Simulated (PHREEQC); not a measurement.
Make-up at 90 °C: 0.00013 mol/kgw CaSO4, 3.8e-05 mol/kgw Na2SO4 and 4e-05 mol/kgw H4SiO4. Closed to the air; pH follows from the charge balance.

Computed with PHREEQC (ion-association model, wateq4f.dat).

Give the saturation index SI = log(IAP/K) of SiO2(a) (SiO2), Quartz (SiO2), before anything precipitates. Which could form?

SiO2(a) -2.13; Quartz -1.20. All of them are undersaturated. (pH 6.21.)

At this temperature some constants are extrapolated from 25 °C, and those without enthalpy data are left unchanged.
